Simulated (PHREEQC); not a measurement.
Part of a PHREEQC output (ion-association model, phreeqc.dat) (species under 1e-09 mol/kgw left out):

```
Initial solution 1.

-----------------------------Solution composition------------------------------

	Elements           Molality       Moles

	K                 3.400e-03   3.400e-03
	Na                2.900e-01   2.900e-01
	S(6)              2.900e-01   2.900e-01

----------------------------Description of solution----------------------------

                                       pH  =   1.085      Charge balance
                                       pe  =   4.000
    Specific Conductance (µS/cm,  20°C)  = 45027
                        Density (g/cm³)  =   1.02396
                               Volume (L)  =   1.01073
                        Activity of water  =   0.989
                 Ionic strength (mol/kgw)  =   4.612e-01
                       Mass of water (kg)  =   1.000e+00
                 Total alkalinity (eq/kg)  =  -2.866e-01
                       Temperature (°C)  =  20.00
                  Electrical balance (eq)  =  -2.227e-12
 Percent error, 100*(Cat-|An|)/(Cat+|An|)  =  -0.00
                               Iterations  =   8
                                  Total H  = 1.112990e+02
                                  Total O  = 5.666622e+01

----------------------------Distribution of species----------------------------

                                               Log       Log       Log    mole V
   Species          Molality    Activity  Molality  Activity     Gamma  cm³/mol

   H+              1.069e-01   8.218e-02    -0.971    -1.085    -0.114      0.00
   H2O             5.551e+01   9.887e-01     1.744    -0.005     0.000     18.05
K             3.400e-03
   K+              3.063e-03   1.995e-03    -2.514    -2.700    -0.186      9.36
   KSO4-           3.372e-04   2.354e-04    -3.472    -3.628    -0.156     34.55
Na            2.900e-01
   Na+             2.656e-01   1.914e-01    -0.576    -0.718    -0.142     -0.91
   NaSO4-          2.442e-02   1.705e-02    -1.612    -1.768    -0.156     19.83
S(6)          2.900e-01
   HSO4-           1.797e-01   1.318e-01    -0.746    -0.880    -0.135     40.46
   SO4-2           8.559e-02   1.835e-02    -1.068    -1.736    -0.669     16.13
   NaSO4-          2.442e-02   1.705e-02    -1.612    -1.768    -0.156     19.83
   KSO4-           3.372e-04   2.354e-04    -3.472    -3.628    -0.156     34.55

------------------------------Saturation indices-------------------------------

  Phase               SI** log IAP   log K(293 K,   1 atm)

  H2(g)           -10.21    -13.30   -3.09  H2
  H2O(g)           -1.64     -0.00    1.63  H2O
  O2(g)           -64.58    -67.43   -2.85  O2

**For a gas, SI = log10(fugacity). Fugacity = pressure * phi / 1 atm.
  For ideal gases, phi = 1.
```

### Question
What share of the K does its main species hold, and what mean charge does dissolved K carry?

### Answer
K+ holds 90 % of the K; over all its species the charge per K is 0.80.

This is a speciation only: nothing precipitates in the calculation. Rows of some solids may be left out of the saturation table. The pe isn't typed and stays at its default of 4, so the indices of metals, sulfur and redox gases mean little.
